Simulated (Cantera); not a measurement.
A Cantera script and its output.

```python
import numpy as np
import cantera as ct

gas = ct.Solution("gri30.yaml")
gas.TPX = 975, 1600000, {'C2H6': 0.008, 'O2': 0.11, 'N2': 1}
inlet = ct.Reservoir(gas, clone=True)

reactor = ct.IdealGasConstPressureReactor(gas, energy="off", clone=False)
exhaust = ct.Reservoir(gas, clone=True)
tau = [24, 8.9, 3.4, 1.3, 0.49, 0.19, 0.07, 0.027, 0.01, 0.0038][0]
for a, b in ((inlet, reactor), (reactor, exhaust)):
    ct.MassFlowController(a, b, mdot=lambda t: reactor.mass / tau)
net = ct.ReactorNet([reactor])
show = ['C2H6', 'O2', 'NO', 'HCN', 'H']

rows = []
print(f"{'tau/s':>10s}{'T/K':>9s}" + "".join(f"{s:>11s}" for s in show))
for tau in [24, 8.9, 3.4, 1.3, 0.49, 0.19, 0.07, 0.027, 0.01, 0.0038]:
    net.initial_time = 0.0
    net.advance(30 * tau)
    before = gas.X
    net.advance(40 * tau)
    drift = np.max(np.abs(gas.X - before) / (gas.X + 1e-9))
    rows.append([gas.T, *gas[show].X, drift])
    print(f"{tau:10.3e}{gas.T:9.1f}" + "".join(f"{x:11.3e}" for x in gas[show].X))
```

Result:

```
     tau/s      T/K       C2H6         O2         NO        HCN          H
 2.400e+01    975.0  9.792e-06  7.342e-02  1.204e-11  8.839e-15  3.469e-11
 8.900e+00    975.0  1.713e-05  7.366e-02  5.622e-12  5.253e-15  8.967e-11
 3.400e+00    975.0  2.980e-05  7.405e-02  2.377e-12  2.744e-15  2.220e-10
 1.300e+00    975.0  5.282e-05  7.471e-02  9.358e-13  1.371e-15  5.330e-10
 4.900e-01    975.0  9.731e-05  7.584e-02  3.443e-13  8.143e-16  1.226e-09
 1.900e-01    975.0  1.832e-04  7.765e-02  1.248e-13  7.289e-16  2.511e-09
 7.000e-02    975.0  3.807e-04  8.072e-02  4.085e-14  7.240e-16  4.505e-09
 2.700e-02    975.0  8.698e-04  8.545e-02  1.080e-14  4.245e-16  5.691e-09
 1.000e-02    975.0  7.156e-03  9.839e-02  1.529e-22  1.156e-26  5.481e-14
 3.800e-03    975.0  7.156e-03  9.839e-02  4.288e-23  4.444e-27  2.358e-14
```

Model: GRI-Mech 3.0 (53 species, 325 reactions), integrated in Cantera. The pressure lies above the range GRI-Mech 3.0 was tuned for (to about 10 atm). The temperature is held fixed by assumption; the heat of reaction is taken as removed at once.
